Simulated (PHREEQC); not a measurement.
PHREEQC input (ion-association model, wateq4f.dat):

```
SOLUTION 1
  temp 2.4
  units mol/kgw
  pH 7 charge
  Cl 0.44
  Cd 0.18
  K 0.08
END
```

Output:

```
Initial solution 1.

-----------------------------Solution composition------------------------------

	Elements           Molality       Moles

	Cd                1.800e-01   1.800e-01
	Cl                4.400e-01   4.400e-01
	K                 8.000e-02   8.000e-02

----------------------------Description of solution----------------------------

                                       pH  =   5.410      Charge balance
                                       pe  =   4.000
                        Activity of water  =   0.992
                 Ionic strength (mol/kgw)  =   2.472e-01
                       Mass of water (kg)  =   1.000e+00
                 Total alkalinity (eq/kg)  =  -2.499e-17
                       Temperature (°C)  =   2.40
                  Electrical balance (eq)  =   4.666e-15
 Percent error, 100*(Cat-|An|)/(Cat+|An|)  =   0.00
                               Iterations  =   6
                                  Total H  = 1.110124e+02
                                  Total O  = 5.550622e+01

----------------------------Distribution of species----------------------------

                                               Log       Log       Log    mole V
   Species          Molality    Activity  Molality  Activity     Gamma  cm³/mol

   H+              4.890e-06   3.887e-06    -5.311    -5.410    -0.100      0.00
   OH-             5.289e-10   3.689e-10    -9.277    -9.433    -0.156     (0)
   H2O             5.551e+01   9.918e-01     1.744    -0.004     0.000     18.02
Cd            1.800e-01
   CdCl+           1.099e-01   8.205e-02    -0.959    -1.086    -0.127     (0)
   CdCl2           4.646e-02   4.918e-02    -1.333    -1.308     0.025     (0)
   Cd+2            1.909e-02   5.926e-03    -1.719    -2.227    -0.508     (0)
   CdCl3-          4.525e-03   3.378e-03    -2.344    -2.471    -0.127     (0)
   CdOHCl          4.851e-06   5.135e-06    -5.314    -5.289     0.025     (0)
   CdOH+           2.748e-08   2.052e-08    -7.561    -7.688    -0.127     (0)
   Cd2OH+3         1.123e-08   8.075e-10    -7.950    -9.093    -1.143     (0)
   Cd(OH)2         1.628e-12   1.724e-12   -11.788   -11.764     0.025     (0)
   Cd(OH)3-        6.611e-20   4.935e-20   -19.180   -19.307    -0.127     (0)
   Cd(OH)4-2       3.615e-28   1.122e-28   -27.442   -27.950    -0.508     (0)
Cl            4.400e-01
   Cl-             2.236e-01   1.573e-01    -0.651    -0.803    -0.153     (0)
   CdCl+           1.099e-01   8.205e-02    -0.959    -1.086    -0.127     (0)
   CdCl2           4.646e-02   4.918e-02    -1.333    -1.308     0.025     (0)
   CdCl3-          4.525e-03   3.378e-03    -2.344    -2.471    -0.127     (0)
   CdOHCl          4.851e-06   5.135e-06    -5.314    -5.289     0.025     (0)
H(0)          2.578e-22
   H2              1.289e-22   1.364e-22   -21.890   -21.865     0.025     (0)
K             8.000e-02
   K+              8.000e-02   5.629e-02    -1.097    -1.250    -0.153     (0)
O(0)          0.000e+00
   O2              0.000e+00   0.000e+00   -56.573   -56.549     0.025     (0)

------------------------------Saturation indices-------------------------------

  Phase               SI** log IAP   log K(275 K,   1 atm)

  Cd(gamma)       -24.91    -10.23   14.68  Cd
  Cd(OH)2          -5.06      8.59   13.65  Cd(OH)2
  Cd(OH)2(a)       -6.39      8.59   14.98  Cd(OH)2
  CdCl2            -3.42     -3.83   -0.41  CdCl2
  CdCl2:2.5H2O     -1.80     -3.84   -2.04  CdCl2:2.5H2O
  CdCl2:H2O        -2.24     -3.84   -1.60  CdCl2:H2O
  CdMetal         -24.80    -10.23   14.57  Cd
  CdOHCl           -1.59      2.38    3.97  CdOHCl
  H2(g)           -18.82    -21.87   -3.04  H2
  H2O(g)           -2.15     -0.00    2.14  H2O
  Monteponite      -6.67      8.59   15.26  CdO
  O2(g)           -53.86    -56.55   -2.69  O2

**For a gas, SI = log10(fugacity). Fugacity = pressure * phi / 1 atm.
  For ideal gases, phi = 1.
```

This is a speciation only: nothing precipitates in the calculation. Complexes and solids missing from the database can't appear. Away from 25 °C the constants follow the database's enthalpies or fits; those with neither stay at their 25 °C values. Rows of some solids may be left out of the saturation table. The pe isn't typed and stays at its default of 4, so the indices of metals, sulfur and redox gases mean little. Solids whose constants lack an enthalpy keep their 25 °C log K in the table.
